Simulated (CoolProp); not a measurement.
A single-stage vapour-compression cycle with R1234yf: evaporating at 268.15 K (dew point), condensing at 336.15 K (bubble point), superheat 5 K, subcooling 2 K, compressor efficiency 0.6, no pressure losses. Each further row changes one setting.

Model: reference Helmholtz-energy equation of state, Lemmon 2022, in CoolProp.

```tsv
case	cooling COP	pressure ratio	discharge temperature (K)	refrigerating effect (kJ/kg)	volumetric capacity (kJ/m³)
as stated	1.37	6.61	354.2	77.5	1130
evaporating temperature 273.15 K	1.57	5.56	352.8	80.8	1390
condensing temperature 331.15 K	1.59	(withheld)	(withheld)	85.4	1240
subcooling 7 K	1.51	6.61	354.2	85.6	1250
superheat 15 K	1.44	6.61	(withheld)	86.6	(withheld)
compressor efficiency 0.5	1.14	6.61	363.4	77.5	1130
```

Problem. Some entries are withheld; supply them.

Solution. 
- condensing temperature 331.15 K, pressure ratio: 5.91
- condensing temperature 331.15 K, discharge temperature (K): 348.9
- superheat 15 K, discharge temperature (K): 364.4
- superheat 15 K, volumetric capacity (kJ/m³): 1200
